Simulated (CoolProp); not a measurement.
CF3OCH3 (HFE-143m) along the isotherm 146.85 °C: density (kg/m³) from the reference equation and from simpler models built on Tc = 104.8 °C, pc = 36.45 bar, ω = 0.289; each cubic takes its own stable root.

Model: reference Helmholtz-energy equation of state, Akasaka 2012, in CoolProp.

```json
[
 {"p (bar)": "0.228", "phase": "gas", "reference": "0.6542", "ideal gas": "0.6532", "van der Waals": "0.6541", "Soave-Redlich-Kwong": "0.6541", "Peng-Robinson": "0.6543"},
 {"p (bar)": "0.384", "phase": "gas", "reference": "1.103", "ideal gas": "1.100", "van der Waals": "1.103", "Soave-Redlich-Kwong": "1.103", "Peng-Robinson": "1.103"},
 {"p (bar)": "0.648", "phase": "gas", "reference": "1.865", "ideal gas": "1.856", "van der Waals": "1.864", "Soave-Redlich-Kwong": "1.864", "Peng-Robinson": "1.865"},
 {"p (bar)": "1.09", "phase": "gas", "reference": "3.146", "ideal gas": "3.123", "van der Waals": "3.144", "Soave-Redlich-Kwong": "3.145", "Peng-Robinson": "3.148"},
 {"p (bar)": "1.85", "phase": "gas", "reference": "5.369", "ideal gas": "5.300", "van der Waals": "5.363", "Soave-Redlich-Kwong": "5.364", "Peng-Robinson": "5.373"},
 {"p (bar)": "3.12", "phase": "gas", "reference": "9.138", "ideal gas": "8.938", "van der Waals": "9.120", "Soave-Redlich-Kwong": "9.123", "Peng-Robinson": "9.150"},
 {"p (bar)": "5.26", "phase": "gas", "reference": "15.65", "ideal gas": "15.07", "van der Waals": "15.60", "Soave-Redlich-Kwong": "15.61", "Peng-Robinson": "15.68"},
 {"p (bar)": "8.88", "phase": "gas", "reference": "27.16", "ideal gas": "25.44", "van der Waals": "27.02", "Soave-Redlich-Kwong": "27.02", "Peng-Robinson": "27.26"},
 {"p (bar)": "15", "phase": "gas", "reference": "48.27", "ideal gas": "(withheld)", "van der Waals": "(withheld)", "Soave-Redlich-Kwong": "47.80", "Peng-Robinson": "48.52"},
 {"p (bar)": "25.3", "phase": "gas", "reference": "89.81", "ideal gas": "72.48", "van der Waals": "(withheld)", "Soave-Redlich-Kwong": "88.05", "Peng-Robinson": "90.37"},
 {"p (bar)": "42.7", "phase": "supercritical", "reference": "189.2", "ideal gas": "122.3", "van der Waals": "194.6", "Soave-Redlich-Kwong": "(withheld)", "Peng-Robinson": "188.0"},
 {"p (bar)": "72", "phase": "supercritical", "reference": "497.3", "ideal gas": "206.3", "van der Waals": "(withheld)", "Soave-Redlich-Kwong": "411.2", "Peng-Robinson": "440.6"}
]
```

Q: Fill in the missing entries.

A: 
- 15, ideal gas: 42.97
- 15, van der Waals: 47.86
- 25.3, van der Waals: 88.93
- 42.7, Soave-Redlich-Kwong: 179.6
- 72, van der Waals: 444.2
